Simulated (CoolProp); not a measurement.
A single-stage vapour-compression cycle with the fluid: evaporating at 261.15 K (dew point), condensing at 303.15 K (bubble point), superheat 8 K, subcooling 0 K, compressor efficiency 0.75, no pressure losses. The same conditions are run with several fluids, on thermodynamics alone (safety and materials aside).

The numbers come from the reference Helmholtz-energy equation of state of each fluid (R1234ze(E): Thol 2016; propane: Lemmon 2009; R245fa: Akasaka 2015; chlorine: Thol 2021; R11: Jacobsen 1992; R1336mzz(Z): McLinden 2020) in CoolProp.

Question: Rank R1234ze(E), propane, R245fa, chlorine, R11, R1336mzz(Z) by cooling COP, highest first.

Answer: R11 (4.11), R245fa (3.96), R1336mzz(Z) (3.93), chlorine (3.89), R1234ze(E) (3.80), propane (3.77)

```tsv
fluid	pressure ratio	discharge temperature (K)	refrigerating effect (kJ/kg)	volumetric capacity (kJ/m³)
R1234ze(E)	4.25	319.4	142	1030
propane	3.34	326.3	296	2040
R245fa	5.95	320.7	163	297
chlorine	3.64	398.9	237	1910
R11	5.39	339.2	162	235
R1336mzz(Z)	6.66	314.8	141	140
```
